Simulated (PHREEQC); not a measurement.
Phosphoric acid bath

Dissolve 1 mmol/kgw KH2PO4, 36 mmol/kgw HCl and 0.00033 mmol/kgw H4SiO4 at 60 °C. Closed to the air; pH follows from the charge balance.

The numbers come from PHREEQC with the ion-association model, phreeqc.dat.

Task: Give the saturation index SI = log(IAP/K) of Sylvite (KCl), SiO2(a) (SiO2), Quartz (SiO2), Chalcedony (SiO2), before anything precipitates. Which could form?

Result: Sylvite -5.67; SiO2(a) -4.02; Quartz -2.96; Chalcedony -3.29. All of them are undersaturated. (pH 1.52.)

Away from 25 °C the constants follow the database's enthalpies or fits; those with neither stay at their 25 °C values.
